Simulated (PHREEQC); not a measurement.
Part of a PHREEQC output (ion-association model, phreeqc.dat) (species under 1e-09 mol/kgw left out):

```
Initial solution 1.

-----------------------------Solution composition------------------------------

	Elements           Molality       Moles

	B                 4.600e-04   4.600e-04
	Cl                2.800e-01   2.800e-01
	Cu(2)             1.400e-01   1.400e-01
	F                 1.840e-03   1.840e-03
	Na                1.840e-03   1.840e-03
	S(6)              9.200e-04   9.200e-04

----------------------------Description of solution----------------------------

                                       pH  =   3.034      Charge balance
                                       pe  =   4.000
    Specific Conductance (µS/cm,  20°C)  = 19800
                        Density (g/cm³)  =   1.01533
                               Volume (L)  =   1.00363
                        Activity of water  =   0.993
                 Ionic strength (mol/kgw)  =   3.824e-01
                       Mass of water (kg)  =   1.000e+00
                 Total alkalinity (eq/kg)  =  -1.840e-03
                       Temperature (°C)  =  20.00
                  Electrical balance (eq)  =  -4.457e-15
 Percent error, 100*(Cat-|An|)/(Cat+|An|)  =  -0.00
                               Iterations  =   9
                                  Total H  = 1.110156e+02
                                  Total O  = 5.551124e+01

----------------------------Distribution of species----------------------------

                                               Log       Log       Log    mole V
   Species          Molality    Activity  Molality  Activity     Gamma  cm³/mol

   H+              1.194e-03   9.256e-04    -2.923    -3.034    -0.111      0.00
   H2O             5.551e+01   9.931e-01     1.744    -0.003     0.000     18.05
B             4.600e-04
   H3BO3           4.419e-04   4.826e-04    -3.355    -3.316     0.038     38.83
   BF4-            7.500e-06   5.493e-06    -5.125    -5.260    -0.135     (0)
   BF2(OH)2-       6.614e-06   4.844e-06    -5.180    -5.315    -0.135     (0)
   BF3OH-          3.815e-06   2.794e-06    -5.418    -5.554    -0.135     (0)
   BF(OH)3-        1.279e-07   9.369e-08    -6.893    -7.028    -0.135     (0)
Cl            2.800e-01
   Cl-             2.602e-01   1.744e-01    -0.585    -0.758    -0.174     18.43
   CuCl+           1.785e-02   1.199e-02    -1.748    -1.921    -0.173      2.78
   CuCl2           9.738e-04   1.063e-03    -3.012    -2.973     0.038     24.79
   CuCl3-          8.952e-07   6.014e-07    -6.048    -6.221    -0.173     (0)
   CuCl4-2         1.954e-09   4.673e-10    -8.709    -9.330    -0.621     (0)
Cu(2)         1.400e-01
   Cu+2            1.202e-01   3.277e-02    -0.920    -1.484    -0.565    -25.55
   CuCl+           1.785e-02   1.199e-02    -1.748    -1.921    -0.173      2.78
   CuCl2           9.738e-04   1.063e-03    -3.012    -2.973     0.038     24.79
   CuSO4           5.250e-04   5.733e-04    -3.280    -3.242     0.038     12.42
   CuF+            3.997e-04   2.927e-04    -3.398    -3.534    -0.135     (0)
   CuCl3-          8.952e-07   6.014e-07    -6.048    -6.221    -0.173     (0)
   CuOH+           5.234e-07   3.516e-07    -6.281    -6.454    -0.173     (0)
   Cu2(OH)2+2      1.135e-07   3.265e-08    -6.945    -7.486    -0.541     (0)
   CuCl4-2         1.954e-09   4.673e-10    -8.709    -9.330    -0.621     (0)
F             1.840e-03
   F-              7.838e-04   5.143e-04    -3.106    -3.289    -0.183     -0.86
   HF              5.980e-04   6.531e-04    -3.223    -3.185     0.038     12.26
   CuF+            3.997e-04   2.927e-04    -3.398    -3.534    -0.135     (0)
   BF4-            7.500e-06   5.493e-06    -5.125    -5.260    -0.135     (0)
   BF2(OH)2-       6.614e-06   4.844e-06    -5.180    -5.315    -0.135     (0)
   BF3OH-          3.815e-06   2.794e-06    -5.418    -5.554    -0.135     (0)
   HF2-            1.687e-06   1.236e-06    -5.773    -5.908    -0.135     22.34
   NaF             3.611e-07   3.944e-07    -6.442    -6.404     0.038      7.06
   BF(OH)3-        1.279e-07   9.369e-08    -6.893    -7.028    -0.135     (0)
Na            1.840e-03
   Na+             1.839e-03   1.333e-03    -2.735    -2.875    -0.140     -0.99
   NaSO4-          8.094e-07   5.739e-07    -6.092    -6.241    -0.149     19.25
   NaF             3.611e-07   3.944e-07    -6.442    -6.404     0.038      7.06
S(6)          9.200e-04
   CuSO4           5.250e-04   5.733e-04    -3.280    -3.242     0.038     12.42
   SO4-2           3.844e-04   8.874e-05    -3.415    -4.052    -0.637     15.91
   HSO4-           9.798e-06   7.177e-06    -5.009    -5.144    -0.135     40.41
   NaSO4-          8.094e-07   5.739e-07    -6.092    -6.241    -0.149     19.25

------------------------------Saturation indices-------------------------------

  Phase               SI** log IAP   log K(293 K,   1 atm)

  H2(g)           -14.11    -17.20   -3.09  H2
  H2O(g)           -1.64     -0.00    1.63  H2O
  Halite           -5.20     -3.63    1.57  NaCl
  O2(g)           -56.78    -59.64   -2.85  O2

**For a gas, SI = log10(fugacity). Fugacity = pressure * phi / 1 atm.
  For ideal gases, phi = 1.
```

Task: What share of the B does its main species hold, and what mean charge does dissolved B carry?

Result: H3BO3 holds 96 % of the B; over all its species the charge per B is -0.04.

This is a speciation only: nothing precipitates in the calculation. Complexes and solids missing from the database can't appear. Real BF4- forms and hydrolyses slowly; the run takes it at equilibrium. Rows of some solids may be left out of the saturation table. The pe isn't typed and stays at its default of 4, so the indices of metals, sulfur and redox gases mean little. The printed conductance leaves out ions that have no diffusion coefficient in the database.
